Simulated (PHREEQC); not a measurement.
PHREEQC input (ion-association model, wateq4f.dat):

```
SOLUTION 1
  temp 25
  units mol/kgw
  pH 7 charge
  S(-2) 0.0018
  N(-3) 0.0018
  As(3) 1.5e-05
  Na 1.5e-05
  C(4) 1 CO2(g) 0
END
```

Output (species under 1e-08 mol/kgw left out):

```
Initial solution 1.

-----------------------------Solution composition------------------------------

	Elements           Molality       Moles

	As(3)             1.500e-05   1.500e-05
	C(4)              3.582e-02   3.582e-02  Equilibrium with CO2(g)
	N(-3)             1.800e-03   1.800e-03
	Na                1.500e-05   1.500e-05
	S(-2)             1.800e-03   1.800e-03

----------------------------Description of solution----------------------------

                                       pH  =   5.052      Charge balance
                                       pe  =   4.000
                        Activity of water  =   0.999
                 Ionic strength (mol/kgw)  =   1.824e-03
                       Mass of water (kg)  =   1.000e+00
                 Total alkalinity (eq/kg)  =   1.815e-03
                       Total CO2 (mol/kg)  =   3.582e-02
                       Temperature (°C)  =  25.00
                  Electrical balance (eq)  =  -4.611e-12
 Percent error, 100*(Cat-|An|)/(Cat+|An|)  =  -0.00
                               Iterations  =  12
                                  Total H  = 1.110250e+02
                                  Total O  = 5.557965e+01

----------------------------Distribution of species----------------------------

                                               Log       Log       Log    mole V
   Species          Molality    Activity  Molality  Activity     Gamma  cm³/mol

   H+              9.281e-06   8.876e-06    -5.032    -5.052    -0.019      0.00
   H2O             5.551e+01   9.993e-01     1.744    -0.000     0.000     18.07
As(3)         1.500e-05
   AsS(OH)(HS)-    1.405e-05   1.341e-05    -4.852    -4.873    -0.020     (0)
   As3S4(HS)2-     3.159e-07   3.015e-07    -6.500    -6.521    -0.020     (0)
C(4)          3.582e-02
   CO2             3.403e-02   3.405e-02    -1.468    -1.468     0.000     (0)
   HCO3-           1.786e-03   1.705e-03    -2.748    -2.768    -0.020     (0)
   NaHCO3          1.370e-08   1.370e-08    -7.863    -7.863     0.000     (0)
   CO3-2           1.085e-08   9.007e-09    -7.964    -8.045    -0.081     (0)
N(-3)         1.800e-03
   NH4+            1.800e-03   1.716e-03    -2.745    -2.765    -0.021     (0)
   NH3             1.102e-07   1.102e-07    -6.958    -6.958     0.000     (0)
Na            1.500e-05
   Na+             1.499e-05   1.430e-05    -4.824    -4.845    -0.020     (0)
   NaHCO3          1.370e-08   1.370e-08    -7.863    -7.863     0.000     (0)
S(-2)         1.800e-03
   H2S             1.746e-03   1.747e-03    -2.758    -2.758     0.000     (0)
   HS-             2.361e-05   2.251e-05    -4.627    -4.648    -0.021     (0)
   AsS(OH)(HS)-    1.405e-05   1.341e-05    -4.852    -4.873    -0.020     (0)
   As3S4(HS)2-     3.159e-07   3.015e-07    -6.500    -6.521    -0.020     (0)

------------------------------Saturation indices-------------------------------

  Phase               SI** log IAP   log K(298 K,   1 atm)

  Arsenolite      -15.75    -17.13   -1.38  As2O3
  As2S3(am)        -1.32    -46.22  -44.90  As2S3
  As_native       -23.19    -35.72  -12.53  As
  Claudetite      -15.79    -17.13   -1.34  As2O3
  CO2(g)            0.00     -1.47   -1.47  CO2
  H2(g)           -18.10    -21.25   -3.15  H2
  H2O(g)           -1.51     -0.00    1.51  H2O
  H2S(g)           -1.76     -2.76   -1.00  H2S
  Nahcolite        -7.07     -7.61   -0.55  NaHCO3
  Natron          -16.43    -17.74   -1.31  Na2CO3:10H2O
  NH3(g)           -8.73     -6.96    1.77  NH3
  O2(g)           -46.98    -49.87   -2.89  O2
  Orpiment          0.08    -46.22  -46.30  As2S3
  Realgar          -7.37    -27.31  -19.94  AsS
  Sulfur           10.51     -4.51  -15.03  S
  Thermonatrite   -17.86    -17.74    0.12  Na2CO3:H2O
  Trona           -24.55    -25.35   -0.80  NaHCO3:Na2CO3:2H2O

**For a gas, SI = log10(fugacity). Fugacity = pressure * phi / 1 atm.
  For ideal gases, phi = 1.
```

Precipitation was switched off in this run. Examples of supersaturated solids here: Orpiment (slow to form). Others may be too. Complexes and solids missing from the database can't appear. The polysulfide entries of wateq4f.dat were taken out for this run. Rows of some solids may be left out of the saturation table. The pe isn't typed and stays at its default of 4, so the indices of metals, sulfur and redox gases mean little.
